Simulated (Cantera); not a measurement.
Input: 1 mol CH₄, 1.2 mol CO₂, 19 mol N₂, equilibrated at 51000 Pa.

Method: chemical equilibrium by Gibbs-energy minimisation in Cantera with the NASA 1993 tables (ideal gas, pure condensed phases). Ions and electrons are included (thermal ionisation). Rates play no part. All values below are at 4500 K.

```csv
species,before,after
N₂,0.739,0.774
CO,0.0860,0.0994
H,0.155,0.0820
C,0.000123,0.0163
CN,0.000115,0.0155
N,0.0108,0.0111
C₃,<1e-9,4.40e-5
C₂,2.67e-8,0.000465
CNC,<1e-9,1.17e-5
OH,9.00e-5,4.18e-7
O,0.00747,6.54e-5
NO,0.000510,4.57e-6
```
Gas species are given as mole fractions.

Which change was made?
(A) CO₂ from 1.2 to 0.069 mol
(B) CO₂ from 1.2 to 1.5 mol
(C) N₂ from 19 to 1.5 mol
(D) CH₄ replaced by C₂H₂

D, CH₄ replaced by C₂H₂
